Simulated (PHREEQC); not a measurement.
Model water analysis in mg/L, 20 °C, pH 6.52, pe 2.9:

```csv
constituent,mg/L
Na,427
K,589
Ca,33.1
Mg,46.4
Cl,447
S(6) as SO4,738
Alkalinity as HCO3,653
Sr,1.67
Mn(2),1.1
B,0.0528
Fe(2),1.53
Zn,0.452
```

Valence states are taken as typed.

The numbers come from PHREEQC with the ion-association model, phreeqc.dat.

**Question.** Give the saturation index SI = log(IAP/K) of Rhodochrosite (MnCO3), Gypsum (CaSO4:2H2O), before anything precipitates. Which could form?

**Answer.** Rhodochrosite -0.05; Gypsum -1.44. All of them are undersaturated. (pH 6.52.)

The database's zinc carbonate complexes are estimates, stronger than later reviews accept.

A positive SI says that a solid can form, not how fast.
